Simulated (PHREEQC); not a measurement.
Make-up at 25 °C: 0.26 mol Na2SO4 and 0.0096 mol Na2B4O7 per kg of water. It is in equilibrium with CO2 at log p = -1 (atm). Otherwise closed; pH follows from the charge balance.

Computed with PHREEQC (Pitzer model, pitzer.dat).

Give the saturation index SI = log(IAP/K) of Nahcolite (NaHCO3), Borax (Na2(B4O5(OH)4):8H2O), before anything precipitates. Which could form?

Nahcolite -2.07; Borax -5.65. All of them are undersaturated. (pH 6.85.)
